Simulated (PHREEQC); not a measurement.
PHREEQC input (Pitzer model, pitzer.dat):

```
SOLUTION 1
  temp 25
  units mol/kgw
  pH 7 charge
  Cl 5.85
  Na 5.7
  Li 0.15
END
```

Output (species under 1e-08 mol/kgw left out):

```
Initial solution 1.

-----------------------------Solution composition------------------------------

	Elements           Molality       Moles

	Cl                5.850e+00   5.850e+00
	Li                1.500e-01   1.500e-01
	Na                5.700e+00   5.700e+00

----------------------------Description of solution----------------------------

                                       pH  =   6.392      Charge balance
                                       pe  =   4.000
    Specific Conductance (µS/cm,  25°C)  = 244421
                        Density (g/cm³)  =   1.18816
                               Volume (L)  =   1.12736
                        Activity of water  =   0.764
                 Ionic strength (mol/kgw)  =   5.850e+00
                       Mass of water (kg)  =   1.000e+00
                 Total alkalinity (eq/kg)  =   5.239e-16
                       Temperature (°C)  =  25.00
                  Electrical balance (eq)  =  -2.040e-14
 Percent error, 100*(Cat-|An|)/(Cat+|An|)  =  -0.00
                               Iterations  =   8
                         Gamma iterations  =   5
                      Osmotic coefficient  =   1.27461
                         Density of water  =   0.99704
                                  Total H  = 1.110124e+02
                                  Total O  = 5.550622e+01

----------------------------Distribution of species----------------------------

                                                    MacInnes  MacInnes
                                MacInnes       Log       Log       Log    mole V
   Species          Molality    Activity  Molality  Activity     Gamma  cm³/mol

   OH-             5.887e-08   1.908e-08    -7.230    -7.719    -0.489      4.52
   H+              5.887e-08   4.056e-07    -7.230    -6.392     0.838      0.00
   H2O             5.551e+01   7.644e-01     1.744    -0.117     0.000     18.07
Cl            5.850e+00
   Cl-             5.850e+00   3.564e+00     0.767     0.552    -0.215     20.07
Li            1.500e-01
   Li+             1.500e-01   6.280e-01    -0.824    -0.202     0.622      0.17
Na            5.700e+00
   Na+             5.700e+00   9.067e+00     0.756     0.957     0.202      1.22

------------------------------Saturation indices-------------------------------

  Phase               SI** log IAP   log K(298 K,   1 atm)

  H2O(g)           -1.62     -0.12    1.50  H2O
  Halite           -0.07      1.51    1.58  NaCl

**For a gas, SI = log10(fugacity). Fugacity = pressure * phi / 1 atm.
  For ideal gases, phi = 1.
```

Precipitation was switched off in this run. Rows of some solids may be left out of the saturation table. The pe isn't typed and stays at its default of 4, so the indices of metals, sulfur and redox gases mean little.
